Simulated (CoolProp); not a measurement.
A single-stage vapour-compression cycle with the fluid: evaporating at 307.15 K (dew point), condensing at 370.15 K (bubble point), superheat 2 K, subcooling 0 K, compressor efficiency 0.9, no pressure losses. The same conditions are run with several fluids, on thermodynamics alone (safety and materials aside).

Values from CoolProp's reference Helmholtz-energy equation of state of each fluid (isopentane: Lemmon 2006; R1336mzz(Z): McLinden 2020; acetone: Lemmon 2006; cyclopropane: Polt 1992; isohexane: Lemmon 2006; n-pentane: Thol 2019). The equations of Platzer and Polt are older, rougher fits.

```json
[
 {"fluid": "isopentane", "cooling COP": "2.93", "pressure ratio": "5.42", "discharge temperature (K)": "370.2", "refrigerating effect (kJ/kg)": "184", "volumetric capacity (kJ/m³)": "___"},
 {"fluid": "R1336mzz(Z)", "cooling COP": "___", "pressure ratio": "6.37", "discharge temperature (K)": "370.2", "refrigerating effect (kJ/kg)": "83.4", "volumetric capacity (kJ/m³)": "580"},
 {"fluid": "acetone", "cooling COP": "3.62", "pressure ratio": "7.71", "discharge temperature (K)": "391.7", "refrigerating effect (kJ/kg)": "385", "volumetric capacity (kJ/m³)": "___"},
 {"fluid": "cyclopropane", "cooling COP": "___", "pressure ratio": "3.78", "discharge temperature (K)": "___", "refrigerating effect (kJ/kg)": "221", "volumetric capacity (kJ/m³)": "3890"},
 {"fluid": "isohexane", "cooling COP": "3.03", "pressure ratio": "7.08", "discharge temperature (K)": "370.2", "refrigerating effect (kJ/kg)": "191", "volumetric capacity (kJ/m³)": "___"},
 {"fluid": "n-pentane", "cooling COP": "3.04", "pressure ratio": "5.87", "discharge temperature (K)": "370.2", "refrigerating effect (kJ/kg)": "203", "volumetric capacity (kJ/m³)": "___"}
]
```

Question: Complete the blanks.

Answer: 
- isopentane, volumetric capacity (kJ/m³): 677
- R1336mzz(Z), cooling COP: 2.81
- acetone, volumetric capacity (kJ/m³): 401
- cyclopropane, cooling COP: 2.80
- cyclopropane, discharge temperature (K): 387.6
- isohexane, volumetric capacity (kJ/m³): 265
- n-pentane, volumetric capacity (kJ/m³): 562

The compression ends wet for: isopentane; R1336mzz(Z); isohexane; n-pentane.
